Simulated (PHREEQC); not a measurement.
Part of a PHREEQC output (ion-association model, phreeqc.dat) (species under 1e-09 mol/kgw left out):

```
Initial solution 1.

-----------------------------Solution composition------------------------------

	Elements           Molality       Moles

	Cl                6.900e-03   6.900e-03
	Li                2.600e-01   2.600e-01
	Na                3.000e-01   3.000e-01
	S(6)              2.800e-01   2.800e-01

----------------------------Description of solution----------------------------

                                       pH  =   2.898      Charge balance
                                       pe  =   4.000
    Specific Conductance (µS/cm,  20°C)  = 27157
                        Density (g/cm³)  =   1.02967
                               Volume (L)  =   1.00600
                        Activity of water  =   0.987
                 Ionic strength (mol/kgw)  =   6.715e-01
                       Mass of water (kg)  =   1.000e+00
                 Total alkalinity (eq/kg)  =  -6.900e-03
                       Temperature (°C)  =  20.00
                  Electrical balance (eq)  =  -2.934e-12
 Percent error, 100*(Cat-|An|)/(Cat+|An|)  =  -0.00
                               Iterations  =   7
                                  Total H  = 1.110193e+02
                                  Total O  = 5.662622e+01

----------------------------Distribution of species----------------------------

                                               Log       Log       Log    mole V
   Species          Molality    Activity  Molality  Activity     Gamma  cm³/mol

   H+              1.671e-03   1.264e-03    -2.777    -2.898    -0.121      0.00
   H2O             5.551e+01   9.870e-01     1.744    -0.006     0.000     18.05
Cl            6.900e-03
   Cl-             6.900e-03   4.369e-03    -2.161    -2.360    -0.198     18.60
Li            2.600e-01
   Li+             2.239e-01   1.553e-01    -0.650    -0.809    -0.159     -0.60
   LiSO4-          3.612e-02   2.403e-02    -1.442    -1.619    -0.177     (0)
Na            3.000e-01
   Na+             2.536e-01   1.826e-01    -0.596    -0.738    -0.143     -0.75
   NaSO4-          4.636e-02   3.140e-02    -1.334    -1.503    -0.169     21.19
S(6)          2.800e-01
   SO4-2           1.923e-01   3.544e-02    -0.716    -1.451    -0.735     16.64
   NaSO4-          4.636e-02   3.140e-02    -1.334    -1.503    -0.169     21.19
   LiSO4-          3.612e-02   2.403e-02    -1.442    -1.619    -0.177     (0)
   HSO4-           5.229e-03   3.913e-03    -2.282    -2.407    -0.126     40.57

------------------------------Saturation indices-------------------------------

  Phase               SI** log IAP   log K(293 K,   1 atm)

  H2(g)           -13.84    -16.92   -3.09  H2
  H2O(g)           -1.64     -0.01    1.63  H2O
  Halite           -4.66     -3.10    1.57  NaCl
  O2(g)           -57.33    -60.18   -2.85  O2

**For a gas, SI = log10(fugacity). Fugacity = pressure * phi / 1 atm.
  For ideal gases, phi = 1.
```

Question: What share of the Li does its main species hold, and what mean charge does dissolved Li carry?

Answer: Li+ holds 86 % of the Li; over all its species the charge per Li is 0.72.

No solid was allowed to form. Rows of some solids may be left out of the saturation table. The pe isn't typed and stays at its default of 4, so the indices of metals, sulfur and redox gases mean little. The printed conductance leaves out ions that have no diffusion coefficient in the database.
